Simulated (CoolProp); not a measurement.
A single-stage vapour-compression cycle with the fluid: evaporating at 302.15 K (dew point), condensing at 330.15 K (bubble point), superheat 8 K, subcooling 5 K, compressor efficiency 0.9, no pressure losses. The same conditions are run with several fluids, on thermodynamics alone (safety and materials aside).

Model: reference Helmholtz-energy equation of state of each fluid (benzene: Thol 2012; 1-butene: Lemmon 2005; R21: Platzer 1990; n-perfluorobutane: Gao 2022; hydrogen sulfide: Lemmon 2006; R1336mzz(E): Akasaka 2023), in CoolProp. The equations of Platzer and Polt are older, rougher fits.

```
fluid              cooling COP  pressure ratio  discharge temperature (K)  refrigerating effect (kJ/kg)  volumetric capacity (kJ/m³)
-----------------  -----------  --------------  -------------------------  ----------------------------  ---------------------------
benzene                   9.25            3.08                      347.9                           398                          185
1-butene                  8.88            2.12                      338.4                           314                         2500
R21                       9.03            2.31                      352.3                           208                         1830
n-perfluorobutane         8.14            2.20                      330.1                          66.7                         2070
hydrogen sulfide          7.99            1.85                      367.2                           364                        13000
R1336mzz(E)               8.72            2.36                      332.5                           120                         1840
```

The compression ends wet for: n-perfluorobutane.
